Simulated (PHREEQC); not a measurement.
# Brine (model solution)

Consider water at 25 °C and 50 atm with 1 mol KOH, 0.03 mol BaCl2 and 0.094 mol NaCl per kg of water. Closed to the air; pH follows from the charge balance.

Model: Pitzer model, pitzer.dat, run in PHREEQC.

Problem. Give the saturation index SI = log(IAP/K) of Halite (NaCl), Sylvite (KCl), before anything precipitates. Which could form?

Solution. Halite -3.89; Sylvite -2.12. All of them are undersaturated. (pH 13.90.)

In brines, pH and single-ion activities rest on the MacInnes convention. Under pressure, the constants of complexes without a molar volume in the database are unreliable.
